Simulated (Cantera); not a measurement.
Feed: 1 mol Cu₂O, 0.78 mol C, 10 mol N₂, 1.2 mol CO, equilibrated at 0.00220 bar.

Cantera equilibrium calculation (NASA polynomials, part measured and part estimated; ideal gas, pure solids and liquids). Candidate condensed phases: C, Cu, CuO, Cu₂O; 27 gas species. Rates play no part.

log p: log10 of the partial pressure in bar; n: condensed amount in mol.

```tsv
T (°C)	log p N₂	log p CO	log p Cu	log p CO₂	log p O	n Cu(s)	n Cu(l)
1075	-2.74	-3.49	-6.33	-4.39	(withheld)	2.00	0
1225	-2.74	-3.49	-5.10	-4.40	(withheld)	0	1.96
1375	-2.75	-3.51	-4.10	-4.41	(withheld)	0	1.55
1525	-2.80	-3.56	-3.50	-4.46	(withheld)	0	0
1675	-2.80	-3.56	-3.50	-4.46	(withheld)	0	0
1825	-2.80	-3.56	-3.50	-4.47	(withheld)	0	0
1975	-2.80	-3.55	-3.50	-4.54	(withheld)	0	0
2125	-2.81	-3.53	-3.50	-4.75	(withheld)	0	0
2275	-2.81	-3.52	-3.51	-5.13	(withheld)	0	0
```

Q: Some entries are withheld; supply them.

A: 
- 1075, log p O: -13.71
- 1225, log p O: -11.63
- 1375, log p O: -9.93
- 1525, log p O: -8.52
- 1675, log p O: -7.33
- 1825, log p O: -6.32
- 1975, log p O: -5.51
- 2125, log p O: -4.96
- 2275, log p O: -4.67
